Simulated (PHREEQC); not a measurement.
PHREEQC input (ion-association model, phreeqc.dat):

```
SOLUTION 1
  temp 67
  units mmol/kgw
  pH 7 charge
  Cl 6.8
  Sr 3.4
  S(-2) 0.19
  Na 0.19
END
```

Output (species under 1e-12 mol/kgw left out):

```
Initial solution 1.

-----------------------------Solution composition------------------------------

	Elements           Molality       Moles

	Cl                6.800e-03   6.800e-03
	Na                1.900e-04   1.900e-04
	S(-2)             1.900e-04   1.900e-04
	Sr                3.400e-03   3.400e-03

----------------------------Description of solution----------------------------

                                       pH  =   7.798      Charge balance
                                       pe  =   4.000
    Specific Conductance (µS/cm,  67°C)  = 1793
                        Density (g/cm³)  =   0.97992
                               Volume (L)  =   1.02105
                        Activity of water  =   1.000
                 Ionic strength (mol/kgw)  =   1.039e-02
                       Mass of water (kg)  =   1.000e+00
                 Total alkalinity (eq/kg)  =   1.900e-04
                       Temperature (°C)  =  67.00
                  Electrical balance (eq)  =   4.433e-18
 Percent error, 100*(Cat-|An|)/(Cat+|An|)  =   0.00
                               Iterations  =   5
                                  Total H  = 1.110126e+02
                                  Total O  = 5.550623e+01

----------------------------Distribution of species----------------------------

                                               Log       Log       Log    mole V
   Species          Molality    Activity  Molality  Activity     Gamma  cm³/mol

   OH-             9.809e-06   8.733e-06    -5.008    -5.059    -0.050     -4.03
   H+              1.760e-08   1.593e-08    -7.755    -7.798    -0.043      0.00
   H2O             5.551e+01   9.998e-01     1.744    -0.000     0.000     18.39
Cl            6.800e-03
   Cl-             6.800e-03   6.059e-03    -2.167    -2.218    -0.050     17.96
Na            1.900e-04
   Na+             1.900e-04   1.698e-04    -3.721    -3.770    -0.049     -0.04
S(-2)         1.900e-04
   HS-             1.802e-04   1.604e-04    -3.744    -3.795    -0.050     21.10
   H2S             9.823e-06   9.847e-06    -5.008    -5.007     0.001     37.27
   S-2             2.361e-08   1.514e-08    -7.627    -7.820    -0.193     (0)
Sr            3.400e-03
   Sr+2            3.400e-03   2.194e-03    -2.469    -2.659    -0.190    -18.50
   SrOH+           7.890e-09   7.061e-09    -8.103    -8.151    -0.048     (0)

------------------------------Saturation indices-------------------------------

  Phase               SI** log IAP   log K(340 K,   1 atm)

  H2(g)           -23.77    -26.90   -3.14  H2
  H2O(g)           -0.57     -0.00    0.57  H2O
  H2S(g)           -3.66    -11.59   -7.93  H2S
  Halite           -7.59     -5.99    1.60  NaCl
  O2(g)           -23.61    -26.69   -3.08  O2
  Sulfur           14.57     18.59    4.02  S

**For a gas, SI = log10(fugacity). Fugacity = pressure * phi / 1 atm.
  For ideal gases, phi = 1.
```

This is a speciation only: nothing precipitates in the calculation. At this temperature some constants are extrapolated from 25 °C, and those without enthalpy data are left unchanged. Rows of some solids may be left out of the saturation table. The pe isn't typed and stays at its default of 4, so the indices of metals, sulfur and redox gases mean little. Solids whose constants lack an enthalpy keep their 25 °C log K in the table.
